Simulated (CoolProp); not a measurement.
A single-stage vapour-compression cycle with the fluid: evaporating at 255.15 K (dew point), condensing at 287.15 K (bubble point), superheat 2 K, subcooling 8 K, compressor efficiency 0.7, no pressure losses. The same conditions are run with several fluids, on thermodynamics alone (safety and materials aside).

Model: reference Helmholtz-energy equation of state of each fluid (n-perfluoropentane: Gao 2022; R507A: Lemmon 2003; R1234yf: Lemmon 2022; dimethyl ether: Wu 2011; R123: Younglove 1994; R125: Lemmon 2005), in CoolProp. Blends and air are pseudo-pure fits.

```json
[
 {"fluid": "n-perfluoropentane", "cooling COP": "?", "pressure ratio": "4.67", "discharge temperature (K)": "287.2", "refrigerating effect (kJ/kg)": "?", "volumetric capacity (kJ/m³)": "132"},
 {"fluid": "R507A", "cooling COP": "5.00", "pressure ratio": "?", "discharge temperature (K)": "?", "refrigerating effect (kJ/kg)": "?", "volumetric capacity (kJ/m³)": "2540"},
 {"fluid": "R1234yf", "cooling COP": "5.11", "pressure ratio": "3.03", "discharge temperature (K)": "296.5", "refrigerating effect (kJ/kg)": "145", "volumetric capacity (kJ/m³)": "?"},
 {"fluid": "dimethyl ether", "cooling COP": "5.22", "pressure ratio": "?", "discharge temperature (K)": "316.3", "refrigerating effect (kJ/kg)": "405", "volumetric capacity (kJ/m³)": "1230"},
 {"fluid": "R123", "cooling COP": "5.29", "pressure ratio": "4.46", "discharge temperature (K)": "306.8", "refrigerating effect (kJ/kg)": "166", "volumetric capacity (kJ/m³)": "160"},
 {"fluid": "R125", "cooling COP": "4.95", "pressure ratio": "2.81", "discharge temperature (K)": "297.9", "refrigerating effect (kJ/kg)": "?", "volumetric capacity (kJ/m³)": "2680"}
]
```

Problem. What belongs in the gaps?

Solution. 
- n-perfluoropentane, cooling COP: 5.04
- n-perfluoropentane, refrigerating effect (kJ/kg): 81.1
- R507A, pressure ratio: 2.80
- R507A, discharge temperature (K): 301.3
- R507A, refrigerating effect (kJ/kg): 146
- R1234yf, volumetric capacity (kJ/m³): 1350
- dimethyl ether, pressure ratio: 3.14
- R125, refrigerating effect (kJ/kg): 118

The compression ends wet for: n-perfluoropentane.
